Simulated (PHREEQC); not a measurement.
**Acid mine or pickling water**

A made-up water analysis in mg/kgw, 25 °C, pH 4.19, pe 9.2:

```csv
constituent,mg/kgw
Na,76.6
K,41.7
Ca,69.9
Mg,98
Cl,79.4
S(6) as SO4,635
Br,0.741
```

Cl is adjusted to close the charge balance.
Valence states are taken as typed.

All values are PHREEQC results (ion-association model, wateq4f.dat), not measurements.

**Question.** Give the saturation index SI = log(IAP/K) of Epsomite (MgSO4:7H2O), Gypsum (CaSO4:2H2O), before anything precipitates. Which could form?

**Answer.** Epsomite -3.18; Gypsum -1.09. All of them are undersaturated. (pH 4.19.)
